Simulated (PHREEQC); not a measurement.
**Acid mine or pickling water: speciation**

Synthetic water in mg/L, 70 °C, pH 3.72, pe 12.4:

```tsv
constituent	mg/L
Na	189
K	234
Ca	159
Mg	25.8
Cl	71.5
S(6) as SO4	1360
Al	0.0956
Zn	8.14
Sr	28.5
Fe(3)	157
```

Na is adjusted to close the charge balance.
Valence states are taken as typed.

Equilibrium calculation in PHREEQC: ion-association model, phreeqc.dat.

Precipitation was switched off in this run.

Q: Estimate the ionic strength.

A: ionic strength 0.0391 mol/kgw.

Q: In which forms is Mg present?

A: MgSO4 61 %, Mg+2 39 % of the Mg.

The solution is supersaturated, for example in Jarosite-K, Celestite, so a real one may precipitate; this is no full list. Constants without temperature data keep their 25 °C values here.
